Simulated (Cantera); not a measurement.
Predominance diagram of Sr at 1800 K against the partial pressures of O2 and F2 (log10, bar). Cantera with NASA thermochemical tables; ideal gases at 1 bar, condensed phases pure. Candidates: Sr(l), SrF2(l), SrO(s). Only these pure phases compete in this equilibrium. Not in the tables: the peroxide, oxide halides.

Q: Which phase is stable at these pairs, and which metal-bearing vapour leads over it? (-20.3, -7.7); (-5.4, -7.7); (-20.3, -13.4); (-18.9, -22.1); (-17.6, -1.9); (-13.5, -22.1); (-1.4, -25)

A: 
| log p(O2) | log p(F2) | phase | chief vapour | log p (bar) |
|---|---|---|---|---|
| -20.3 | -7.7 | SrF2(l) | SrF2 | -3.4 |
| -5.4 | -7.7 | SrF2(l) | SrF2 | -3.4 |
| -20.3 | -13.4 | SrF2(l) | SrF2 | -3.4 |
| -18.9 | -22.1 | SrF2(l) | SrF2 | -3.4 |
| -17.6 | -1.9 | SrF2(l) | SrF2 | -3.4 |
| -13.5 | -22.1 | SrO(s) | SrF2 | -3.9 |
| -1.4 | -25 | SrO(s) | SrO | -8.5 |
